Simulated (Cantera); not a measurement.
What does this Cantera script print?

```python
import numpy as np
import cantera as ct

gas_names = """
    C CCL CCL2 CCL3 CCL4 CH CHCL CHCL3 CH2 CH2CL2 CH3 CH3CL CH4 C2 C2CL2 C2CL4 C2CL6 C2H C2HCL
    C2H2,acetylene C2H2,vinylidene C2H3,vinyl C2H4 C2H5 C2H6 C3 C3H3,propargyl C3H4,allene C3H4,propyne
    C3H4,cyclo- C3H5,allyl C3H6,propylene C3H6,cyclo- C3H7,n-propyl C3H7,i-propyl C3H8 C4 C4H2
    C4H4,1,3-cyclo- C4H6,butadiene C4H6,2-butyne C4H6,cyclo- C4H8,1-butene C4H8,cis2-buten
    C4H8,tr2-butene C4H8,isobutene C4H8,cyclo- C4H9,n-butyl C4H9,i-butyl C4H9,s-butyl C4H9,t-butyl
    C4H10,isobutane C4H10,n-butane C5 C5H6,1,3cyclo- C5H8,cyclo- C5H10,1-pentene C5H10,cyclo-
    C5H11,pentyl C5H11,t-pentyl C5H12,n-pentane C5H12,i-pentane CH3C(CH3)2CH3 C6H2 C6H5,phenyl C6H6
    C6H10,cyclo- C6H12,1-hexene C6H12,cyclo- C6H13,n-hexyl C7H7,benzyl C7H8 C7H14,1-heptene
    C7H15,n-heptyl C7H16,n-heptane C8H8,styrene C8H10,ethylbenz C8H16,1-octene C8H17,n-octyl
    C8H18,isooctane C8H18,n-octane C9H19,n-nonyl C10H8,naphthale C10H21,n-decyl C12H9,o-bipheny
    C12H10,bipheny CL CL2 H HCL H2 Si SiC SiC2 SiC4H12 SiCL SiCL2 SiCL3 SiCL4 SiH SiHCL3 SiH2 SiH2CL2
    SiH3 SiH3CL SiH4 Si2 Si2C Si3
""".split()
cond_names = """
    C(gr) C6H6(L) C7H8(L) C8H18(L),n-octa Si(cr) Si(L) SiC(b)
""".split()


def load(file, names, dense=False):
    # The tables refer to 1 bar. Condensed volumes are neglected.
    table = {s.name: s for s in ct.Species.list_from_file(file)}
    out = []
    for n in names:
        d = dict(table[n].input_data)
        d["thermo"] = dict(d["thermo"], **{"reference-pressure": 1e5})
        if dense:
            d["equation-of-state"] = {"model": "constant-volume", "density": "1e6 g/cm^3"}
        out.append(ct.Species.from_dict(d))
    return out


gas = ct.Solution(thermo="ideal-gas", species=load("nasa_gas.yaml", gas_names))
cond = {s.name: ct.Solution(thermo="fixed-stoichiometry", species=[s], name=s.name)
        for s in load("nasa_condensed.yaml", cond_names, dense=True)}
atoms = {
    'SiHCl3': {'Si': 1, 'H': 1, 'CL': 3},
    'C2H4': {'C': 2, 'H': 4},
    'H2': {'H': 2},
}
top_T = {'C(gr)': 4500, 'SiC(b)': 3050}  # K; cautious upper limits of use, not melting points


def equilibrate(T, P, feed):
    n = {}
    for name, mol in feed.items():
        for a, k in atoms[name].items():
            n[a] = n.get(a, 0.0) + k * mol
    gas.TPX = T, P, n
    mass = sum(n.values()) * gas.mean_molecular_weight
    gas.equilibrate("TP")
    valid = [c for c in cond.values() if c.min_temp <= T <= top_T.get(c.name, c.max_temp)]
    mix = ct.Mixture([(gas, mass / gas.mean_molecular_weight)] + [(c, 0.0) for c in valid])
    mix.T, mix.P = T, P
    mix.equilibrate("TP", solver="vcs", rtol=1e-11, max_steps=5000)
    return mix


results = []
feed = {'SiHCl3': 1, 'C2H4': 0.033, 'H2': 5.5}  # mol
for P in [100, 270, 720, 1900, 5200, 14000, 37000, 100000]:
    for T in [1973, 2023, 2073, 2123, 2173, 2223, 2273, 2323, 2373, 2423, 2473]:
        mix = equilibrate(T, P, feed)
        results.append((T, P, feed, dict(zip(mix.species_names, mix.species_moles))))

for T, P, feed, n in results:
    print(f"{T:7g} {P:10.4g}  " + (" + ".join(c for c in cond_names if n.get(c, 0) > 1e-12) or "gas only"))
```

It prints:

```
   1973        100  SiC(b)
   2023        100  SiC(b)
   2073        100  SiC(b)
   2123        100  SiC(b)
   2173        100  SiC(b)
   2223        100  gas only
   2273        100  gas only
   2323        100  gas only
   2373        100  gas only
   2423        100  gas only
   2473        100  gas only
   1973        270  SiC(b)
   2023        270  SiC(b)
   2073        270  SiC(b)
   2123        270  SiC(b)
   2173        270  SiC(b)
   2223        270  SiC(b)
   2273        270  gas only
   2323        270  gas only
   2373        270  gas only
   2423        270  gas only
   2473        270  gas only
   1973        720  Si(L) + SiC(b)
   2023        720  Si(L) + SiC(b)
   2073        720  SiC(b)
   2123        720  SiC(b)
   2173        720  SiC(b)
   2223        720  SiC(b)
   2273        720  SiC(b)
   2323        720  gas only
   2373        720  gas only
   2423        720  gas only
   2473        720  gas only
   1973       1900  Si(L) + SiC(b)
   2023       1900  Si(L) + SiC(b)
   2073       1900  Si(L) + SiC(b)
   2123       1900  Si(L) + SiC(b)
   2173       1900  Si(L) + SiC(b)
   2223       1900  SiC(b)
   2273       1900  SiC(b)
   2323       1900  SiC(b)
   2373       1900  SiC(b)
   2423       1900  gas only
   2473       1900  gas only
   1973       5200  Si(L) + SiC(b)
   2023       5200  Si(L) + SiC(b)
   2073       5200  Si(L) + SiC(b)
   2123       5200  Si(L) + SiC(b)
   2173       5200  Si(L) + SiC(b)
   2223       5200  Si(L) + SiC(b)
   2273       5200  Si(L) + SiC(b)
   2323       5200  SiC(b)
   2373       5200  SiC(b)
   2423       5200  SiC(b)
   2473       5200  gas only
   1973    1.4e+04  Si(L) + SiC(b)
   2023    1.4e+04  Si(L) + SiC(b)
   2073    1.4e+04  Si(L) + SiC(b)
   2123    1.4e+04  Si(L) + SiC(b)
   2173    1.4e+04  Si(L) + SiC(b)
   2223    1.4e+04  Si(L) + SiC(b)
   2273    1.4e+04  Si(L) + SiC(b)
   2323    1.4e+04  Si(L) + SiC(b)
   2373    1.4e+04  Si(L) + SiC(b)
   2423    1.4e+04  SiC(b)
   2473    1.4e+04  SiC(b)
   1973    3.7e+04  Si(L) + SiC(b)
   2023    3.7e+04  Si(L) + SiC(b)
   2073    3.7e+04  Si(L) + SiC(b)
   2123    3.7e+04  Si(L) + SiC(b)
   2173    3.7e+04  Si(L) + SiC(b)
   2223    3.7e+04  Si(L) + SiC(b)
   2273    3.7e+04  Si(L) + SiC(b)
   2323    3.7e+04  Si(L) + SiC(b)
   2373    3.7e+04  Si(L) + SiC(b)
   2423    3.7e+04  Si(L) + SiC(b)
   2473    3.7e+04  Si(L) + SiC(b)
   1973      1e+05  Si(L) + SiC(b)
   2023      1e+05  Si(L) + SiC(b)
   2073      1e+05  Si(L) + SiC(b)
   2123      1e+05  Si(L) + SiC(b)
   2173      1e+05  Si(L) + SiC(b)
   2223      1e+05  Si(L) + SiC(b)
   2273      1e+05  Si(L) + SiC(b)
   2323      1e+05  Si(L) + SiC(b)
   2373      1e+05  Si(L) + SiC(b)
   2423      1e+05  Si(L) + SiC(b)
   2473      1e+05  Si(L) + SiC(b)
```

These are equilibrium values from Cantera (NASA tables, ideal gas, pure condensed phases), not measurements of a reactor. Mutual solubility and eutectic melting of coexisting phases are not modelled. The tables' values for SiCl3 are old estimates.
